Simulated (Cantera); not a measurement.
An adiabatic, constant-pressure homogeneous reactor starts with 4.62 % C₂H₄, 20.1 % O₂, 75.3 % N₂, equivalence ratio 0.69, at 1775 K and 4.40 bar.

Detailed kinetics in Cantera: GRI-Mech 3.0 (53 species, 325 reactions). GRI-Mech 3.0 was tuned for natural gas; its chemistry of ethylene as a main component is partial and can be far from experiment.

One state of this run: T (K) = 2878; x C₂H₄ = <1e-12; x O₂ = 0.0580; x CH₂O = 2.05e-10; x CH₄ = <1e-12; x NO = 0.0207; x HCN = 7.83e-10; x H₂O₂ = 5.43e-7. x: mole fraction; the columns are a selection and need not sum to one.

Q: Which value of t (s) does it belong to?
(A) 9.00e-6
(B) 2.05e-5
(C) 0.0771
(D) 0.000106

A: C, 0.0771
